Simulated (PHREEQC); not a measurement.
Part of a PHREEQC output (ion-association model, phreeqc.dat) (species under 1e-09 mol/kgw left out):

```
Initial solution 1.

-----------------------------Solution composition------------------------------

	Elements           Molality       Moles

	C(4)              9.600e-06   9.600e-06
	K                 4.600e-01   4.600e-01
	S(6)              2.300e-01   2.300e-01

----------------------------Description of solution----------------------------

                                       pH  =   6.209      Charge balance
                                       pe  =   4.000
    Specific Conductance (µS/cm,  61°C)  = 59277
                        Density (g/cm³)  =   1.01234
                               Volume (L)  =   1.02741
                        Activity of water  =   0.990
                 Ionic strength (mol/kgw)  =   4.897e-01
                       Mass of water (kg)  =   1.000e+00
                 Total alkalinity (eq/kg)  =  -2.731e-16
                       Total CO2 (mol/kg)  =   9.600e-06
                       Temperature (°C)  =  61.00
                  Electrical balance (eq)  =  -2.276e-15
 Percent error, 100*(Cat-|An|)/(Cat+|An|)  =  -0.00
                               Iterations  =   6
                                  Total H  = 1.110124e+02
                                  Total O  = 5.642624e+01

----------------------------Distribution of species----------------------------

                                               Log       Log       Log    mole V
   Species          Molality    Activity  Molality  Activity     Gamma  cm³/mol

   H+              8.212e-07   6.184e-07    -6.086    -6.209    -0.123      0.00
   OH-             2.648e-07   1.631e-07    -6.577    -6.788    -0.210     -2.56
   H2O             5.551e+01   9.900e-01     1.744    -0.004     0.000     18.33
C(4)          9.600e-06
   HCO3-           5.517e-06   3.738e-06    -5.258    -5.427    -0.169     27.50
   CO2             4.081e-06   4.569e-06    -5.389    -5.340     0.049     36.25
   CO3-2           2.070e-09   4.363e-10    -8.684    -9.360    -0.676     -3.35
K             4.600e-01
   K+              3.598e-01   2.255e-01    -0.444    -0.647    -0.203     10.34
   KSO4-           1.002e-01   6.786e-02    -0.999    -1.168    -0.169     35.13
S(6)          2.300e-01
   SO4-2           1.298e-01   2.446e-02    -0.887    -1.612    -0.725     19.52
   KSO4-           1.002e-01   6.786e-02    -0.999    -1.168    -0.169     35.13
   HSO4-           4.964e-06   3.556e-06    -5.304    -5.449    -0.145     42.19

------------------------------Saturation indices-------------------------------

  Phase               SI** log IAP   log K(334 K,   1 atm)

  CO2(g)           -3.55     -5.34   -1.79  CO2
  H2(g)           -20.57    -23.71   -3.14  H2
  H2O(g)           -0.69     -0.00    0.69  H2O
  O2(g)           -31.54    -34.61   -3.07  O2

**For a gas, SI = log10(fugacity). Fugacity = pressure * phi / 1 atm.
  For ideal gases, phi = 1.
```

What share of the S does its main species hold, and what mean charge does dissolved S carry?

SO4-2 holds 56 % of the S; over all its species the charge per S is -1.56.

This is a speciation only: nothing precipitates in the calculation. Constants without temperature data keep their 25 °C values here. Rows of some solids may be left out of the saturation table. The pe isn't typed and stays at its default of 4, so the indices of metals, sulfur and redox gases mean little. Solids whose constants lack an enthalpy keep their 25 °C log K in the table.
